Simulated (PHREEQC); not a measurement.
Na2HPO4 is added in steps, without added water, to 1 kg of water holding 0.5 mmol/kgw Ca(OH)2, 0.45 mmol/kgw Na2HAsO4 and 0.25 mmol/kgw CaSO4, at 25 °C. Oxygen is held at 0.21 atm. The system is closed to CO2. Only these solids could form: Gypsum, Portlandite, Hydroxyapatite, Ca3(AsO4)2:4w, Mirabilite.

Base run: PHREEQC, ion-association model, wateq4f.dat. Each further column changes one thing. The table gives Ca+2 (mol/kgw).

| Na2HPO4 added (mol) | base | CaSO4 left out | CaSO4 from 0.00025 to 2.5e-05 mol/kgw | no solid may form |
|---|---|---|---|---|
| 0 | 0.000570 | 0.000461 | 0.000471 | 0.000722 |
| 0.0004219 | 4.53e-5 | 1.81e-7 | 2.01e-7 | 0.000344 |
| 0.0009281 | 1.24e-7 | 7.63e-8 | 7.95e-8 | 9.84e-5 |
| 0.00135 | 9.21e-8 | 6.11e-8 | 6.33e-8 | 5.52e-5 |
| 0.001772 | 7.90e-8 | 5.39e-8 | 5.57e-8 | 3.97e-5 |
| 0.002278 | 7.07e-8 | 4.91e-8 | 5.07e-8 | 3.10e-5 |
| 0.0027 | 6.65e-8 | 4.67e-8 | 4.81e-8 | 2.68e-5 |

H3PO4, which wateq4f.dat lacks, is added to it with the constant of phreeqc.dat. The database has no arsenate complexes of Ca. In at least one series the solution becomes supersaturated in solids that the run did not let form, among them Hydroxyapatite, Ca3(AsO4)2:4w. Solids allowed in the column 'CaSO4 left out': Portlandite, Hydroxyapatite, Ca3(AsO4)2:4w.
